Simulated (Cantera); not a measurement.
What does this Cantera script print?

```python
import numpy as np
import cantera as ct

gas = ct.Solution("gri30.yaml")
gas.TPX = 1498, 310000, {'CH4': 1, 'CO': 0.63, 'O2': 4.37, 'N2': 44, 'H2O': 2.7}
reactor = ct.IdealGasConstPressureReactor(gas, energy="on", clone=False)
net = ct.ReactorNet([reactor])
net.rtol, net.atol = 1e-08, 1e-16
show = ['CH4', 'CO', 'O2', 'HO2', 'CH2CO', 'H2O2', 'C2H4']
times = np.geomspace(1e-06, 10, 10)

steps = ct.SolutionArray(gas, extra=["t"])
rows = []
print(f"{'t/s':>10s}{'T/K':>9s}{'P/Pa':>11s}" + "".join(f"{s:>11s}" for s in show))
for t in times:
    while net.time < t:
        t_next = net.step()
        steps.append(gas.state, t=t_next)
    rows.append([np.interp(t, steps.t, y) for y in (steps.T, steps.P, *steps(*show).X.T)])
    print(f"{t:10.3e}{rows[-1][0]:9.1f}{rows[-1][1]:11.4g}" + "".join(f"{x:11.3e}" for x in rows[-1][2:]))
rate = np.gradient(steps.T, steps.t)
print("integrator steps:", len(steps.t))
if steps.T.max() > steps.T[0] + 200:
    print(f"time of steepest temperature rise: {steps.t[rate.argmax()]:.4e} s")
gas.TPX = 1498, 310000, {'CH4': 1, 'CO': 0.63, 'O2': 4.37, 'N2': 44, 'H2O': 2.7}
gas.equilibrate("HP")
print(f"equilibrium (HP): T = {gas.T:.1f} K  " + "  ".join(f"{s} {gas[s].X[0]:.3e}" for s in show))
```

It prints:

```
       t/s      T/K       P/Pa        CH4         CO         O2        HO2      CH2CO       H2O2       C2H4
 1.000e-06   1498.0    3.1e+05  1.898e-02  1.195e-02  8.292e-02  2.255e-08  2.230e-14  7.763e-11  2.424e-15
 5.995e-06   1498.0    3.1e+05  1.897e-02  1.195e-02  8.292e-02  1.271e-07  1.231e-12  1.417e-09  2.855e-12
 3.594e-05   1498.0    3.1e+05  1.897e-02  1.195e-02  8.292e-02  4.977e-07  6.323e-11  7.723e-09  1.482e-09
 2.154e-04   1498.2    3.1e+05  1.887e-02  1.195e-02  8.287e-02  1.365e-06  7.536e-09  2.244e-08  1.248e-06
 1.292e-03   1987.5    3.1e+05  1.161e-21  3.145e-04  3.903e-02  1.369e-06  4.498e-24  7.895e-08  9.759e-33
 7.743e-03   1991.8    3.1e+05  1.311e-22  1.106e-04  3.903e-02  9.721e-07  1.076e-25  5.603e-08  7.409e-35
 4.642e-02   1991.6    3.1e+05  1.307e-22  1.105e-04  3.900e-02  9.711e-07  1.052e-25  5.599e-08  7.261e-35
 2.783e-01   1990.9    3.1e+05  1.290e-22  1.100e-04  3.884e-02  9.652e-07  1.020e-25  5.574e-08  7.040e-35
 1.668e+00   1987.6    3.1e+05  1.216e-22  1.080e-04  3.813e-02  9.393e-07  8.910e-26  5.463e-08  6.133e-35
 1.000e+01   1984.4    3.1e+05  1.147e-22  1.061e-04  3.745e-02  9.148e-07  7.825e-26  5.357e-08  5.379e-35
integrator steps: 1704
time of steepest temperature rise: 8.8538e-04 s
equilibrium (HP): T = 1984.4 K  CH4 1.909e-22  CO 1.061e-04  O2 3.744e-02  HO2 9.145e-07  CH2CO 1.060e-25  H2O2 5.356e-08  C2H4 6.738e-35
```

Model: GRI-Mech 3.0 (53 species, 325 reactions), integrated in Cantera.
